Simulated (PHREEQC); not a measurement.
PHREEQC input (ion-association model, wateq4f.dat):

```
SOLUTION 1
  temp 41
  units mol/kgw
  pH 7 charge
  Cl 0.024
  S(6) 0.13
  Mn(2) 0.13
END
```

Output (species under 1e-10 mol/kgw left out):

```
Initial solution 1.

-----------------------------Solution composition------------------------------

	Elements           Molality       Moles

	Cl                2.400e-02   2.400e-02
	Mn(2)             1.300e-01   1.300e-01
	S(6)              1.300e-01   1.300e-01

----------------------------Description of solution----------------------------

                                       pH  =   2.222      Charge balance
                                       pe  =   4.000
                        Activity of water  =   0.996
                 Ionic strength (mol/kgw)  =   2.672e-01
                       Mass of water (kg)  =   1.000e+00
                 Total alkalinity (eq/kg)  =  -2.400e-02
                       Temperature (°C)  =  41.00
                  Electrical balance (eq)  =  -3.211e-14
 Percent error, 100*(Cat-|An|)/(Cat+|An|)  =  -0.00
                               Iterations  =  11
                                  Total H  = 1.110364e+02
                                  Total O  = 5.602622e+01

----------------------------Distribution of species----------------------------

                                               Log       Log       Log    mole V
   Species          Molality    Activity  Molality  Activity     Gamma  cm³/mol

   H+              7.675e-03   6.001e-03    -2.115    -2.222    -0.107      0.00
   H2O             5.551e+01   9.961e-01     1.744    -0.002     0.000     18.16
Cl            2.400e-02
   Cl-             2.226e-02   1.520e-02    -1.652    -1.818    -0.166     (0)
   MnCl+           1.721e-03   1.229e-03    -2.764    -2.911    -0.146     (0)
   MnCl2           7.665e-06   8.151e-06    -5.115    -5.089     0.027     (0)
   MnCl3-          4.779e-08   3.413e-08    -7.321    -7.467    -0.146     (0)
Mn(2)         1.300e-01
   Mn+2            6.811e-02   1.984e-02    -1.167    -1.702    -0.536     (0)
   MnSO4           6.016e-02   6.398e-02    -1.221    -1.194     0.027     (0)
   MnCl+           1.721e-03   1.229e-03    -2.764    -2.911    -0.146     (0)
   MnCl2           7.665e-06   8.151e-06    -5.115    -5.089     0.027     (0)
   MnCl3-          4.779e-08   3.413e-08    -7.321    -7.467    -0.146     (0)
   MnOH+           4.087e-10   2.918e-10    -9.389    -9.535    -0.146     (0)
S(6)          1.300e-01
   MnSO4           6.016e-02   6.398e-02    -1.221    -1.194     0.027     (0)
   SO4-2           5.352e-02   1.357e-02    -1.272    -1.867    -0.596     (0)
   HSO4-           1.632e-02   1.147e-02    -1.787    -1.941    -0.153     (0)

------------------------------Saturation indices-------------------------------

  Phase               SI** log IAP   log K(314 K,   1 atm)

  Birnessite      -28.42     15.18   43.60  MnO2
  H2(g)           -12.44    -15.66   -3.22  H2
  H2O(g)           -1.12     -0.00    1.12  H2O
  Hausmannite     -36.61     20.66   57.27  Mn3O4
  Manganite       -16.38      8.96   25.34  MnOOH
  MnCl2:4H2O       -8.70     -5.35    3.36  MnCl2:4H2O
  MnSO4            -5.66     -3.57    2.09  MnSO4
  Nsutite         -27.38     15.18   42.56  MnO2
  O2(g)           -53.17    -56.16   -2.99  O2
  Pyrochroite     -12.46      2.74   15.20  Mn(OH)2
  Pyrolusite      -23.77     15.18   38.95  MnO2

**For a gas, SI = log10(fugacity). Fugacity = pressure * phi / 1 atm.
  For ideal gases, phi = 1.
```

No solid was allowed to form. Constants without temperature data keep their 25 °C values here. Rows of some solids may be left out of the saturation table. The pe isn't typed and stays at its default of 4, so the indices of metals, sulfur and redox gases mean little. Solids whose constants lack an enthalpy keep their 25 °C log K in the table.
